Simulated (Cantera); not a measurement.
Feed: 1 mol CH3OH, 0.15 mol NH3, 10 mol H2, held at 2402 °C and 11000 Pa.

Method: chemical equilibrium by Gibbs-energy minimisation in Cantera with the NASA 1993 tables (ideal gas, pure condensed phases). Candidate condensed phases: C, C6H6, C7H8, C8H18, H2O; 136 gas species. Rates play no part.

Base state: H2 0.787, H 0.138, CO 0.0700, N2 0.00524, H2O 2.73e-5, HCN 2.46e-5 (mole fractions); condensed: gas only.

What changes in the equilibrium state with this change: NH3 from 0.15 to 1.9 mol?


| species | before | after |
|---|---|---|
| H2 | 0.787 | 0.756 |
| H | 0.138 | 0.135 |
| CO | 0.0700 | 0.0555 |
| N2 | 0.00524 | 0.0527 |
| HCN | 2.46e-5 | 3.82e-5 |
| H2O | 2.73e-5 | 4.17e-5 |
